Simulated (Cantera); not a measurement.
Source: NASA polynomial tables (part measured, part estimated), evaluated in Cantera. Values are per mole of reaction as written; species without (g) are pure solids or liquids, kept so even where they would boil at 1 bar. NbO: taken at fixed stoichiometry.

**Question.** Between 300 and 2150 K, where is each reaction favourable under standard conditions?
- N2O(g) + NbO ⇌ NbO2 + N2(g)

**Answer.** 
- N2O(g) + NbO ⇌ NbO2 + N2(g): ΔG° is -451 kJ at 300 K and -435 kJ at 2150 K; it stays negative (K > 1). ΔH° is -444 kJ and ΔS° -4 J/K at 2150 K.
